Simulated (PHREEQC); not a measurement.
Na3PO4 is added in steps, without added water, to 1 kg of water holding 1.2 mmol/kgw HF, 0.39 mmol/kgw (CH3)4NF and 1.8 mmol/kgw H2SiF6, at 25 °C. Oxygen is held at 0.21 atm. The system is closed to CO2. Only these solids could form: SiO2(a).

Base run: PHREEQC, ion-association model, wateq4f.dat. Each further column changes one thing. The table gives pH.

| Na3PO4 added (mol) | base | database phreeqc.dat | metal-ligand complexes left out | all activity coefficients set to 1 | Debye-Hückel limiting law |
|---|---|---|---|---|---|
| 0 | 2.51 | 2.52 | 2.51 | 2.49 | 2.52 |
| 0.0025 | 3.59 | 3.51 | 3.59 | 3.61 | 3.59 |
| 0.00375 | 4.17 | [?] | 4.18 | 4.20 | 4.17 |
| 0.00625 | 5.98 | 5.98 | 5.99 | 6.14 | 5.94 |
| 0.0075 | 6.83 | 6.83 | 6.84 | 7.01 | 6.78 |
| 0.01 | 7.57 | 7.57 | 7.58 | 7.78 | 7.50 |
| 0.01125 | 8.08 | [?] | 8.09 | 8.29 | 8.00 |
| 0.01375 | 10.18 | 10.55 | 10.18 | 10.37 | 10.11 |
| 0.015 | 10.67 | 10.77 | 10.66 | 10.92 | 10.55 |
| 0.0175 | 11.06 | 11.03 | 11.05 | 11.35 | 10.91 |
| 0.01875 | 11.17 | [?] | 11.15 | 11.47 | 11.00 |
| 0.02125 | 11.31 | [?] | 11.30 | 11.63 | 11.12 |
| 0.0225 | 11.36 | [?] | 11.35 | 11.69 | 11.16 |
| 0.025 | 11.44 | [?] | 11.43 | 11.79 | 11.22 |

Some entries are withheld; supply them.


- 0.00375, database phreeqc.dat: 3.98
- 0.01125, database phreeqc.dat: 8.10
- 0.01875, database phreeqc.dat: 11.13
- 0.02125, database phreeqc.dat: 11.27
- 0.0225, database phreeqc.dat: 11.32
- 0.025, database phreeqc.dat: 11.40

(CH3)4N+ isn't in the database: it is added as a free cation with an ion size of 4 Å. H3PO4, which wateq4f.dat lacks, is added to it with the constant of phreeqc.dat. SiF6-2 is the database's only silicon fluoride. phreeqc.dat and wateq4f.dat share most of their constants, so their agreement is no independent check. Solids allowed in the column 'database phreeqc.dat': Quartz.
